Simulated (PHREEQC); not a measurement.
A solution holds 0.97 mol/kgw Na2CO3, 0.84 mol/kgw NaHCO3 and 0.74 mol/kgw KHCO3, at 25 °C. Closed to the air; pH follows from the charge balance.

All values are PHREEQC results (Pitzer model, pitzer.dat), not measurements.

Problem. Give the saturation index SI = log(IAP/K) of Natron (Na2CO3:10H2O), Nahcolite (NaHCO3), Kalicinite (KHCO3), Trona (Na3H(CO3)2:2H2O), before anything precipitates. Which could form?

Solution. Natron -0.85; Nahcolite +0.14; Kalicinite -1.11; Trona -0.63. Supersaturated: Nahcolite. (pH 9.15.)

In brines, pH and single-ion activities rest on the MacInnes convention.
